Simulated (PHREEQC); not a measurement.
Consider water at 25 °C with 0.44 mmol/kgw H2S, 0.86 mmol/kgw HCl and 4.4 mmol/kgw NaAsO2. Closed to the air; pH follows from the charge balance.

All values are PHREEQC results (ion-association model, wateq4f.dat), not measurements.

Precipitation was switched off in this run.

Q: What pH, ionic strength does the model give?

A: pH 9.66; ionic strength 0.00440 mol/kgw.

Q: In which forms is As present?

A: H2AsO3- 74 %, H3AsO3 21 %, AsS(OH)(HS)- 4.6 % of the As.

The polysulfide entries of wateq4f.dat were taken out for this run.
